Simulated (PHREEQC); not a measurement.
A made-up water analysis in mmol/kgw, 40 °C, pH 6.52: Na 174; K 57.8; Ca 19.8; Mg 24.8; Cl 313; S(6) 9.22; Alkalinity (meq/kgw) 0.0933; Ba 0.02; Sr 1.23.

Valence states are taken as typed.

The numbers come from PHREEQC with the Pitzer model, pitzer.dat.

Each row changes one thing in this solution. This is a speciation only: nothing precipitates in the calculation.

```
case                                         HCO3- (mol/kgw)  CO2 (mol/kgw)  MgOH+ (mol/kgw)  CO3-2 (mol/kgw)  MgCO3 (mol/kgw)  HSO4- (mol/kgw)  SI of Celestite (SrSO4)  SI of Gypsum (CaSO4:2H2O)
-------------------------------------------  ---------------  -------------  ---------------  ---------------  ---------------  ---------------  -----------------------  -------------------------
as made                                              9.31e-5        3.60e-5          1.23e-7          9.75e-8          8.49e-8          7.36e-8                    +0.27                      -0.65
pH from 6.52 to 7.02 at the same alkalinity          9.14e-5        1.12e-5          3.89e-7          3.03e-7          2.63e-7          2.33e-8                    +0.27                      -0.65
Alkalinity from 0.0933 to 0.0466 mmol/kgw            4.66e-5        1.80e-5          1.23e-7          4.88e-8          4.25e-8          7.36e-8                    +0.27                      -0.65
pH from 6.52 to 6.02 at the same alkalinity          9.46e-5       0.000116          3.89e-8          3.13e-8          2.73e-8          2.33e-7                    +0.27                      -0.65
```

Some of these states are supersaturated (in Barite, Celestite, for instance). At this temperature some constants are extrapolated from 25 °C, and those without enthalpy data are left unchanged.
